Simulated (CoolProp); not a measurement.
The fluid at 293.15 K and 0.88 MPa flows at 0.61 m/s in a round tube of 100 mm bore and 15 µm roughness, fully developed (64/Re and Nu = 3.66 if laminar; Colebrook and Gnielinski if turbulent). The same conditions are run with several fluids, on thermodynamics alone (safety and materials aside).

The numbers come from the reference Helmholtz-energy equation of state of each fluid (R410A: Lemmon 2003; CHF3 (R23): Penoncello 2003; sulfur hexafluoride: Guder 2009; C2F6 (R116): Lemmon 2006; methane: Setzmann 1991) in CoolProp. Blends and air are pseudo-pure fits.

```json
[
 {"fluid": "R410A", "Reynolds number": "142000", "Darcy friction factor": "0.0177", "pressure drop (Pa/m)": "0.994", "heat-transfer coefficient (W/(m² K))": "[?]", "mass flow (kg/h)": "522"},
 {"fluid": "CHF3 (R23)", "Reynolds number": "[?]", "Darcy friction factor": "[?]", "pressure drop (Pa/m)": "0.933", "heat-transfer coefficient (W/(m² K))": "33.0", "mass flow (kg/h)": "471"},
 {"fluid": "sulfur hexafluoride", "Reynolds number": "238000", "Darcy friction factor": "0.0163", "pressure drop (Pa/m)": "1.81", "heat-transfer coefficient (W/(m² K))": "56.5", "mass flow (kg/h)": "1030"},
 {"fluid": "C2F6 (R116)", "Reynolds number": "[?]", "Darcy friction factor": "0.0163", "pressure drop (Pa/m)": "[?]", "heat-transfer coefficient (W/(m² K))": "62.0", "mass flow (kg/h)": "959"},
 {"fluid": "methane", "Reynolds number": "[?]", "Darcy friction factor": "0.0235", "pressure drop (Pa/m)": "0.258", "heat-transfer coefficient (W/(m² K))": "26.5", "mass flow (kg/h)": "[?]"}
]
```

Problem. Fill in the missing entries.

Solution. 
- R410A, heat-transfer coefficient (W/(m² K)): 42.2
- CHF3 (R23), Reynolds number: 113000
- CHF3 (R23), Darcy friction factor: 0.0184
- C2F6 (R116), Reynolds number: 243000
- C2F6 (R116), pressure drop (Pa/m): 1.69
- methane, Reynolds number: 32200
- methane, mass flow (kg/h): 102

Transport values come from each fluid's own correlations; those of C2F6 (R116) are estimates that may be off by 10 % or more.
